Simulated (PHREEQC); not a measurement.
PHREEQC input (ion-association model, wateq4f.dat):

```
SOLUTION_SPECIES
  PO4-3 + 3H+ = H3PO4  # constants of phreeqc.dat
    -log_k 21.721
    -delta_h -10.1 kJ
SOLUTION 1
  temp 80
  units mol/kgw
  pH 7 charge
  Na 0.13
  C(4) 7.9e-06
  P 0.053
  K 0.159
END
```

Output (species under 1e-10 mol/kgw left out):

```
Initial solution 1.

-----------------------------Solution composition------------------------------

	Elements           Molality       Moles

	C(4)              7.900e-06   7.900e-06
	K                 1.590e-01   1.590e-01
	Na                1.300e-01   1.300e-01
	P                 5.300e-02   5.300e-02

----------------------------Description of solution----------------------------

                                       pH  =  11.564      Charge balance
                                       pe  =   4.000
                        Activity of water  =   0.992
                 Ionic strength (mol/kgw)  =   4.180e-01
                       Mass of water (kg)  =   1.000e+00
                 Total alkalinity (eq/kg)  =   2.360e-01
                       Total CO2 (mol/kg)  =   7.900e-06
                       Temperature (°C)  =  80.00
                  Electrical balance (eq)  =  -1.948e-14
 Percent error, 100*(Cat-|An|)/(Cat+|An|)  =  -0.00
                               Iterations  =  11
                                  Total H  = 1.111698e+02
                                  Total O  = 5.586190e+01

----------------------------Distribution of species----------------------------

                                               Log       Log       Log    mole V
   Species          Molality    Activity  Molality  Activity     Gamma  cm³/mol

   OH-             1.437e-01   8.874e-02    -0.843    -1.052    -0.209     (0)
   H2O             5.551e+01   9.918e-01     1.744    -0.004     0.000     18.54
C(4)          7.900e-06
   NaCO3-          6.636e-06   4.494e-06    -5.178    -5.347    -0.169     (0)
   CO3-2           1.249e-06   2.626e-07    -5.903    -6.581    -0.677     (0)
   HCO3-           1.414e-08   9.573e-09    -7.850    -8.019    -0.169     (0)
   NaHCO3          4.320e-10   4.756e-10    -9.365    -9.323     0.042     (0)
K             1.590e-01
   K+              1.583e-01   9.922e-02    -0.801    -1.003    -0.203     (0)
   KHPO4-          6.953e-04   4.708e-04    -3.158    -3.327    -0.169     (0)
Na            1.300e-01
   Na+             1.294e-01   8.835e-02    -0.888    -1.054    -0.166     (0)
   NaHPO4-         6.192e-04   4.193e-04    -3.208    -3.378    -0.169     (0)
   NaCO3-          6.636e-06   4.494e-06    -5.178    -5.347    -0.169     (0)
   NaHCO3          4.320e-10   4.756e-10    -9.365    -9.323     0.042     (0)
O(0)          6.520e-09
   O2              3.260e-09   3.589e-09    -8.487    -8.445     0.042     (0)
P             5.300e-02
   PO4-3           3.933e-02   1.016e-03    -1.405    -2.993    -1.588     (0)
   HPO4-2          1.236e-02   2.434e-03    -1.908    -2.614    -0.706     (0)
   KHPO4-          6.953e-04   4.708e-04    -3.158    -3.327    -0.169     (0)
   NaHPO4-         6.192e-04   4.193e-04    -3.208    -3.378    -0.169     (0)
   H2PO4-          1.218e-07   8.250e-08    -6.914    -7.084    -0.169     (0)

------------------------------Saturation indices-------------------------------

  Phase               SI** log IAP   log K(353 K,   1 atm)

  CO2(g)          -11.34    -13.24   -1.90  CO2
  H2(g)           -31.13    -34.48   -3.35  H2
  H2O(g)           -0.31     -0.00    0.31  H2O
  Nahcolite        -8.95     -9.07   -0.12  NaHCO3
  Natron           -9.21     -8.72    0.49  Na2CO3:10H2O
  O2(g)            -5.34     -8.44   -3.11  O2
  Thermonatrite    -8.50     -8.69   -0.19  Na2CO3:H2O
  Trona           -14.92    -17.77   -2.85  NaHCO3:Na2CO3:2H2O

**For a gas, SI = log10(fugacity). Fugacity = pressure * phi / 1 atm.
  For ideal gases, phi = 1.
```

This is a speciation only: nothing precipitates in the calculation. Species that the database lacks are ignored. H3PO4, which wateq4f.dat lacks, is added to it with the constant of phreeqc.dat. Away from 25 °C the constants follow the database's enthalpies or fits; those with neither stay at their 25 °C values. Rows of some solids may be left out of the saturation table. The pe isn't typed and stays at its default of 4, so the indices of metals, sulfur and redox gases mean little. Solids whose constants lack an enthalpy keep their 25 °C log K in the table.
